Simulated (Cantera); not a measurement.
Feed: 1 mol Cu, 0.13 mol NH3, 1.4 mol CO, held at 1427 °C and 10.0 mbar.

Method: chemical equilibrium by Gibbs-energy minimisation in Cantera with the NASA 1993 tables (ideal gas, pure condensed phases). Candidate condensed phases: C, C6H6, C7H8, C8H18, Cu, CuO, Cu(OH)2, Cu2O, H2O; 139 gas species. Kinetics and transport are ignored.

Base state: CO 0.830, H2 0.115, N2 0.0385, Cu 0.0159, H 0.000500, Cu2 1.92e-5, HCN 1.84e-5, CO2 1.29e-5 (mole fractions); condensed: Cu(l).

**Question.** What changes in the equilibrium state with this change: NH3 from 0.13 to 1.1 mol?

**Answer.** 
| species | before | after |
|---|---|---|
| H2 | 0.115 | 0.450 |
| CO | 0.830 | 0.382 |
| N2 | 0.0385 | 0.150 |
| Cu | 0.0159 | 0.0159 |
| H2O | 6.13e-6 | 2.56e-5 |
| CO2 | 1.29e-5 | 6.37e-6 |
| H | 0.000500 | 0.000989 |
| HCN | 1.84e-5 | 3.09e-5 |
| Cu2 | 1.92e-5 | 1.92e-5 |
| Cu(l), mol | 0.973 | 0.942 |

**Question.** What changes in the equilibrium state with this change: temperature from 1427 °C to 1552 °C?

**Answer.** 
```tsv
species	before	after
CO	0.830	0.782
H2	0.115	0.108
Cu	0.0159	0.0720
N2	0.0385	0.0363
Cu2	1.92e-5	0.000154
H	0.000500	0.00145
CO2	1.29e-5	1.08e-5
Cu(l), mol	0.973	0.871
```

**Question.** What changes in the equilibrium state with this change: pressure from 10.0 mbar to 1.20 mbar?

**Answer.** 
```csv
species,before,after
CO,0.830,0.731
Cu,0.0159,0.132
H2,0.115,0.101
N2,0.0385,0.0339
Cu2,1.92e-5,0.000160
CO2,1.29e-5,3.69e-6
HCN,1.84e-5,5.27e-6
"Cu(l), mol",0.973,0.746
```
